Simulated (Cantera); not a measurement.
Predominance diagram of Cr at 527 °C against the partial pressures of O2 and N2 (log10, bar). Source: NASA polynomial tables (part measured, part estimated), evaluated in Cantera. Candidates: Cr(s), CrN(s), Cr2N(s), Cr2O3(s). Only these pure phases compete in this equilibrium. 

```
log p(N2) \ log p(O2)
        columns: -40, -37.9, -35.8, -33.7, -31.6, -29.5, -27.4, -25.3, -23.2, -21.1, -18.9, -16.8, -14.7, -12.6, -10.5, -8.4, -6.3, -4.2, -2.1, 0
      0  A A A B B B B B B B B B B B B B B B B B
   -2.5  A A B B B B B B B B B B B B B B B B B B
     -5  A B B B B B B B B B B B B B B B B B B B
   -7.5  C B B B B B B B B B B B B B B B B B B B
    -10  B B B B B B B B B B B B B B B B B B B B
  -12.5  B B B B B B B B B B B B B B B B B B B B
    -15  B B B B B B B B B B B B B B B B B B B B
  -17.5  B B B B B B B B B B B B B B B B B B B B
    -20  B B B B B B B B B B B B B B B B B B B B
  -22.5  B B B B B B B B B B B B B B B B B B B B
    -25  B B B B B B B B B B B B B B B B B B B B
  -27.5  B B B B B B B B B B B B B B B B B B B B
    -30  B B B B B B B B B B B B B B B B B B B B
```

A: CrN(s); B: Cr2O3(s); C: Cr2N(s).
